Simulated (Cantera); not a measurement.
Standard-state values (1 bar) from the NASA 1993 polynomials, evaluated with Cantera. Values are per mole of reaction as written; species without (g) are pure solids or liquids, kept so even where they would boil at 1 bar.

3 ZrO2(g) ⇌ 3 Zr + 2 O3(g)

| T (K) | ΔH° (kJ) | ΔS° (J/K) | ΔG° (kJ) | log10 K |
|---|---|---|---|---|
| 650 | 1148.9 | -212.0 | 1286.7 | -103.40 |
| 675 | … | … | … | … |
| 700 | … | … | … | … |
| 725 | … | … | … | … |
| 750 | 1151.5 | -208.4 | 1307.8 | -91.08 |
| 775 | 1152.2 | -207.5 | 1313.0 | -88.49 |
| 800 | 1152.9 | -206.6 | 1318.1 | -86.06 |
| 825 | 1153.6 | -205.7 | 1323.3 | -83.78 |
| 850 | 1154.4 | -204.8 | 1328.4 | -81.63 |
| 875 | 1155.1 | -203.9 | 1333.5 | -79.61 |
| 900 | 1155.9 | -203.0 | 1338.6 | -77.69 |

Question: Fill in the missing entries.

Answer: 
- 675, ΔH° (kJ): 1149.5
- 675, ΔS° (J/K): -211.1
- 675, ΔG° (kJ): 1292.0
- 675, log10 K: -99.98
- 700, ΔH° (kJ): 1150.2
- 700, ΔS° (J/K): -210.2
- 700, ΔG° (kJ): 1297.3
- 700, log10 K: -96.80
- 725, ΔH° (kJ): 1150.8
- 725, ΔS° (J/K): -209.3
- 725, ΔG° (kJ): 1302.5
- 725, log10 K: -93.84
